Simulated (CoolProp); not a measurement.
CHF3 (R23) at 293.15 K and 3.33 MPa flows at 4 m/s in a round tube of 10 mm bore and 45 µm roughness, fully developed (64/Re and Nu = 3.66 if laminar; Colebrook and Gnielinski if turbulent). Each further row changes one setting.

Model: reference Helmholtz-energy equation of state, Penoncello 2003, in CoolProp.

```json
[
 {"case": "as stated", "Reynolds number": "358000", "Darcy friction factor": "0.0297", "pressure drop (Pa/m)": "3510", "heat-transfer coefficient (W/(m² K))": "3020", "mass flow (kg/h)": "167"},
 {"case": "velocity 8 m/s", "Reynolds number": "717000", "Darcy friction factor": "0.0296", "pressure drop (Pa/m)": "14000", "heat-transfer coefficient (W/(m² K))": "6010", "mass flow (kg/h)": "334"},
 {"case": "diameter 20 mm", "Reynolds number": "717000", "Darcy friction factor": "0.0244", "pressure drop (Pa/m)": "1440", "heat-transfer coefficient (W/(m² K))": "2510", "mass flow (kg/h)": "668"}
]
```

Viscosity comes from a separate model (Shan 2000). Thermal conductivity comes from a separate model (Shan 2000).
